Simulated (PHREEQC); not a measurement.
PHREEQC input (ion-association model, phreeqc.dat):

```
SOLUTION 1
  temp 25
  units mmol/kgw
  pH 7 charge
  P 17
  K 17
  N(5) 0.12
  Si 0.00031
END
```

Output (species under 1e-10 mol/kgw left out):

```
Initial solution 1.

-----------------------------Solution composition------------------------------

	Elements           Molality       Moles

	K                 1.700e-02   1.700e-02
	N(5)              1.200e-04   1.200e-04
	P                 1.700e-02   1.700e-02
	Si                3.100e-07   3.100e-07

----------------------------Description of solution----------------------------

                                       pH  =   4.332      Charge balance
                                       pe  =   4.000
    Specific Conductance (µS/cm,  25°C)  = 1661
                        Density (g/cm³)  =   0.99864
                               Volume (L)  =   1.00369
                        Activity of water  =   0.999
                 Ionic strength (mol/kgw)  =   1.708e-02
                       Mass of water (kg)  =   1.000e+00
                 Total alkalinity (eq/kg)  =  -1.200e-04
                       Temperature (°C)  =  25.00
                  Electrical balance (eq)  =  -2.047e-16
 Percent error, 100*(Cat-|An|)/(Cat+|An|)  =  -0.00
                               Iterations  =  10
                                  Total H  = 1.110466e+02
                                  Total O  = 5.557458e+01

----------------------------Distribution of species----------------------------

                                               Log       Log       Log    mole V
   Species          Molality    Activity  Molality  Activity     Gamma  cm³/mol

   H+              5.198e-05   4.653e-05    -4.284    -4.332    -0.048      0.00
   OH-             2.484e-10   2.174e-10    -9.605    -9.663    -0.058     -4.00
   H2O             5.551e+01   9.994e-01     1.744    -0.000     0.000     18.07
K             1.700e-02
   K+              1.700e-02   1.488e-02    -1.770    -1.827    -0.058      9.09
   KHPO4-          6.531e-07   5.766e-07    -6.185    -6.239    -0.054     38.22
N(5)          1.200e-04
   NO3-            1.200e-04   1.047e-04    -3.921    -3.980    -0.059     29.58
P             1.700e-02
   H2PO4-          1.686e-02   1.489e-02    -1.773    -1.827    -0.054     33.32
   H3PO4           1.016e-04   1.020e-04    -3.993    -3.991     0.002     47.41
   HPO4-2          3.293e-05   1.987e-05    -4.482    -4.702    -0.220      7.08
   KHPO4-          6.531e-07   5.766e-07    -6.185    -6.239    -0.054     38.22
Si            3.100e-07
   H4SiO4          3.100e-07   3.112e-07    -6.509    -6.507     0.002     52.08

------------------------------Saturation indices-------------------------------

  Phase               SI** log IAP   log K(298 K,   1 atm)

  Chalcedony       -2.96     -6.51   -3.55  SiO2
  H2(g)           -16.71    -19.81   -3.10  H2
  H2O(g)           -1.50     -0.00    1.50  H2O
  O2(g)           -49.86    -52.75   -2.89  O2
  Quartz           -2.53     -6.51   -3.98  SiO2
  SiO2(a)          -3.79     -6.51   -2.71  SiO2

**For a gas, SI = log10(fugacity). Fugacity = pressure * phi / 1 atm.
  For ideal gases, phi = 1.
```

This is a speciation only: nothing precipitates in the calculation. Species that the database lacks are ignored. Rows of some solids may be left out of the saturation table. The pe isn't typed and stays at its default of 4, so the indices of metals, sulfur and redox gases mean little.
